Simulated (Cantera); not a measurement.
Standard-state values (1 bar) from the NASA 1993 polynomials, evaluated with Cantera. Values are per mole of reaction as written; species without (g) are pure solids or liquids, kept so even where they would boil at 1 bar.

2 BaO + N(g) = NO2(g) + 2 Ba

```csv
T (K),ΔH° (kJ),ΔS° (J/K),ΔG° (kJ),log10 K,condensed phases
300,657.7,67.3,637.5,-111.00,"BaO(s), Ba(s)"
625,651.7,53.4,618.4,-51.68,"BaO(s), Ba(s)"
725,[?],[?],[?],[?],"BaO(s), Ba(s)"
825,649.6,50.5,608.0,-38.50,"BaO(s), Ba(s)"
925,649.1,49.8,603.0,-34.05,"BaO(s), Ba(s)"
1025,664.5,65.2,597.7,-30.46,"BaO(s), Ba(l)"
1125,[?],[?],[?],[?],"BaO(s), Ba(l)"
1225,663.9,64.6,584.7,-24.93,"BaO(s), Ba(l)"
1325,663.4,64.3,578.2,-22.79,"BaO(s), Ba(l)"
1425,[?],[?],[?],[?],"BaO(s), Ba(l)"
1525,662.3,63.5,565.4,-19.37,"BaO(s), Ba(l)"
1625,661.6,63.1,559.1,-17.97,"BaO(s), Ba(l)"
```

Question: What belongs in the gaps?

Answer: 
- 725, ΔH° (kJ): 650.5
- 725, ΔS° (J/K): 51.6
- 725, ΔG° (kJ): 613.1
- 725, log10 K: -44.17
- 1125, ΔH° (kJ): 664.2
- 1125, ΔS° (J/K): 64.9
- 1125, ΔG° (kJ): 591.1
- 1125, log10 K: -27.45
- 1425, ΔH° (kJ): 662.9
- 1425, ΔS° (J/K): 63.9
- 1425, ΔG° (kJ): 571.8
- 1425, log10 K: -20.96
